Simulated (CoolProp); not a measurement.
A single-stage vapour-compression cycle with R1234yf: evaporating at 295.15 K (dew point), condensing at 344.15 K (bubble point), superheat 0 K, subcooling 5 K, compressor efficiency 0.85, no pressure losses. Each further row changes one setting.

Model: reference Helmholtz-energy equation of state, Lemmon 2022, in CoolProp.

```tsv
case	cooling COP	pressure ratio	discharge temperature (K)	refrigerating effect (kJ/kg)	volumetric capacity (kJ/m³)
as stated	3.41	3.33	345.5	82.1	2850
evaporating temperature 300.15 K	4.01	2.89	345.5	85.0	3410
condensing temperature 339.15 K	4.07	2.99	340.0	90.2	3140
subcooling 10 K	3.75	3.33	345.5	90.5	3140
superheat 10 K	3.55	3.33	353.5	92.3	3030
compressor efficiency 0.75	3.01	3.33	347.5	82.1	2850
```
